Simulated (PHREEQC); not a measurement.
0.022 g of hydrous ferric oxide (600 m²/g; 0.2 weak and 0.005 strong sites per Fe, Dzombak-Morel constants, diffuse double layer) in 1 kg of water with 0.01 mol/kgw of an inert sodium salt and 0.00015 mol NaF and 1.1e-05 mol CuCl2, at 25 °C; the pH is set by adding NaOH or the inert anion's acid. Oxygen is held at 0.21 atm. No CO2 enters from the air. Nothing may precipitate in this run.

Equilibrium calculation in PHREEQC: ion-association model, wateq4f.dat.

| pH | F sorbed (%) | Cu sorbed (%) | surface charge σ (C/m²) | surface potential ψ (mV) |
|---|---|---|---|---|
| 4 | 16.7 | 0.3 | 0.115 | 152 |
| 4.67 | 13.5 | 3.8 | 0.084 | 137 |
| 5.33 | 9.5 | 17.5 | 0.060 | 119 |
| 6 | 5.9 | 58.5 | 0.044 | 104 |
| 6.67 | 3.2 | 90.3 | 0.032 | 89 |
| 7.33 | 1.2 | 95.3 | 0.019 | 64 |
| 8 | 0.3 | 94.7 | 0.007 | 30 |
| 8.67 | 0.1 | 94.0 | -0.001 | -6 |
| 9.33 | 0.0 | 93.1 | -0.011 | -42 |
| 10 | 0.0 | 91.7 | -0.025 | -77 |
| 10.67 | 0.0 | 88.5 | -0.051 | -110 |
| 11.33 | 0.0 | 80.6 | -0.096 | -138 |
| 12 | 0.0 | 56.0 | -0.186 | -158 |

Along this series the solution becomes supersaturated in solids that the run did not let form, among them Tenorite. The database's constant for dissolved Cu(OH)2 is higher than later reviews accept.
